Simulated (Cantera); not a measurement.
Cantera run, input and output.

```python
import numpy as np
import cantera as ct

gas = ct.Solution("gri30.yaml")
gas.TPX = 1000, 500000, {'C2H4': 0.0032, 'O2': 0.0075, 'N2': 1, 'H2': 0.0031}
reactor = ct.IdealGasConstPressureReactor(gas, energy="off", clone=False)
net = ct.ReactorNet([reactor])
net.rtol, net.atol = 1e-08, 1e-18
show = ['C2H4', 'O2', 'C2H2', 'HCN', 'O', 'C2H6', 'OH']
times = np.geomspace(0.0002, 200, 15)

steps = ct.SolutionArray(gas, extra=["t"])
rows = []
print(f"{'t/s':>10s}{'T/K':>9s}{'P/Pa':>11s}" + "".join(f"{s:>11s}" for s in show))
for t in times:
    while net.time < t:
        t_next = net.step()
        steps.append(gas.state, t=t_next)
    rows.append([np.interp(t, steps.t, y) for y in (steps.T, steps.P, *steps(*show).X.T)])
    print(f"{t:10.3e}{rows[-1][0]:9.1f}{rows[-1][1]:11.4g}" + "".join(f"{x:11.3e}" for x in rows[-1][2:]))
rate = np.gradient(steps.T, steps.t)
print("integrator steps:", len(steps.t))
if steps.T.max() > steps.T[0] + 200:
    print(f"time of steepest temperature rise: {steps.t[rate.argmax()]:.4e} s")
gas.TPX = 1000, 500000, {'C2H4': 0.0032, 'O2': 0.0075, 'N2': 1, 'H2': 0.0031}
gas.equilibrate("TP")
print(f"equilibrium (TP): T = {gas.T:.1f} K  " + "  ".join(f"{s} {gas[s].X[0]:.3e}" for s in show))
```

Output:

```
       t/s      T/K       P/Pa       C2H4         O2       C2H2        HCN          O       C2H6         OH
 2.000e-04   1000.0      5e+05  3.156e-03  7.398e-03  9.254e-12  1.513e-25  9.963e-15  1.039e-13  1.566e-14
 5.365e-04   1000.0      5e+05  3.156e-03  7.398e-03  2.484e-11  4.288e-25  1.080e-14  3.171e-13  1.720e-14
 1.439e-03   1000.0      5e+05  3.156e-03  7.398e-03  6.669e-11  1.235e-24  1.243e-14  9.853e-13  2.228e-14
 3.861e-03   1000.0      5e+05  3.156e-03  7.398e-03  1.793e-10  3.806e-24  1.756e-14  3.454e-12  4.488e-14
 1.036e-02   1000.0      5e+05  3.156e-03  7.398e-03  4.846e-10  1.449e-23  3.796e-14  1.598e-11  1.424e-13
 2.779e-02   1000.0      5e+05  3.156e-03  7.398e-03  1.346e-09  8.884e-23  1.462e-13  1.186e-10  6.713e-13
 7.455e-02   1000.0      5e+05  3.156e-03  7.398e-03  5.466e-09  2.047e-21  3.444e-12  2.777e-09  1.895e-11
 2.000e-01   1000.0      5e+05  5.141e-04  1.600e-03  1.825e-05  1.339e-11  8.847e-09  1.526e-05  4.735e-08
 5.365e-01   1000.0      5e+05  1.704e-04  4.668e-04  7.190e-06  1.673e-11  1.965e-09  7.158e-06  5.749e-09
 1.439e+00   1000.0      5e+05  8.266e-05  1.313e-04  4.421e-06  1.759e-11  4.136e-10  3.634e-06  9.040e-10
 3.861e+00   1000.0      5e+05  5.453e-05  3.102e-05  5.194e-06  1.785e-11  5.250e-11  1.966e-06  1.510e-10
 1.036e+01   1000.0      5e+05  4.574e-05  7.445e-06  6.868e-06  1.793e-11  4.862e-12  1.281e-06  3.440e-11
 2.779e+01   1000.0      5e+05  4.281e-05  2.054e-06  8.054e-06  1.795e-11  4.768e-13  1.040e-06  1.027e-11
 7.455e+01   1000.0      5e+05  4.160e-05  5.749e-07  8.735e-06  1.795e-11  5.686e-14  9.491e-07  4.051e-12
 2.000e+02   1000.0      5e+05  4.092e-05  1.032e-07  9.111e-06  1.796e-11  6.363e-15  9.089e-07  2.422e-12
integrator steps: 2507
equilibrium (TP): T = 1000.0 K  C2H4 1.492e-15  O2 1.611e-21  C2H2 1.261e-16  HCN 2.846e-09  O 2.841e-21  C2H6 9.269e-17  OH 1.568e-13
```

Detailed kinetics in Cantera: GRI-Mech 3.0 (53 species, 325 reactions). GRI-Mech 3.0 was tuned for natural gas; its chemistry of ethylene as a main component is partial and can be far from experiment.
